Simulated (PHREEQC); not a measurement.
## Nickel, zinc or cadmium bath: an equilibrium model

Make-up at 25 °C: 0.14 mol/kgw ZnSO4, 0.00053 mol/kgw NaOH and 0.0096 mol/kgw MnSO4. Closed to the air; pH follows from the charge balance.

Model: ion-association model, wateq4f.dat, run in PHREEQC.

Give the saturation index SI = log(IAP/K) of Zn4(OH)6SO4 (Zn4(OH)6SO4), Goslarite (ZnSO4:7H2O), Pyrochroite (Mn(OH)2), Zn(OH)2-e (Zn(OH)2), before anything precipitates. Which could form?

Zn4(OH)6SO4 +5.89; Goslarite -1.66; Pyrochroite -3.61; Zn(OH)2-e +1.13. Supersaturated: Zn4(OH)6SO4, Zn(OH)2-e. (pH 7.18.)

A positive SI says that a solid can form, not how fast.
